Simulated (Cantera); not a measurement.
## Equilibrium for titanium nitride, carbide and oxide coatings: Ti(OiPr)4 + N2 + H2

A closed system holds: 1 mol Ti(OiPr)4, 0.29 mol N2, 370 mol H2.

Equilibrium computed with Cantera from the NASA thermochemical tables; the gas is ideal and each condensed phase is pure. Candidate condensed phases: C, C6H6, C7H8, C8H18, H2O, Ti, TiC, TiN, TiO, TiO2, Ti2O3, Ti3O5, Ti4O7; 139 gas species. The feed counts by its element totals alone. Mutual solubility and eutectic melting of coexisting phases are not modelled. TiN, TiC: taken at fixed stoichiometry. Condensed phases not in the tables: Magnéli phases beyond Ti4O7, solid solutions among these carbides, nitrides and lower oxides. The numbers say what is thermodynamically allowed, not how fast it happens.

### Question
Map the stable condensed phases over T = 1000, 1150, 1300, 1450, 1600, 1750, 1900, 2050, 2200 K and P in Pa = 10, 25, 63, 160, 400, 1000, 2500, 6300, 16000, 40000, 100000.

### Answer
```
T in K \ P in Pa
             10     25     63    160    400   1000   2500   6300  16000  40000 100000
   2200       A      A      A      A      A      A      A      A      A      A      A
   2050       A      A      A      A      A      A      A      A      A      A      A
   1900       A      A      A      A      A      A      A      A      A      A      A
   1750       A      A      A      A      A      A      A      A      A      A      A
   1600       A      A      A      A      A      A      A      A      A      A      A
   1450       A      A      A      A      A      A      A      A      A      A      A
   1300       A      A      A      A      A      A      A      A      A      B      B
   1150       A      A      A      A      A      B      B      C      C      D      D
   1000       B      B      B      C      E      D      D      F      F      G      G
```
A: C + TiC; B: C + TiC + TiN; C: C + TiN + Ti3O5; D: C + Ti4O7; E: C + TiN + Ti4O7; F: C + TiO2; G: TiO2.
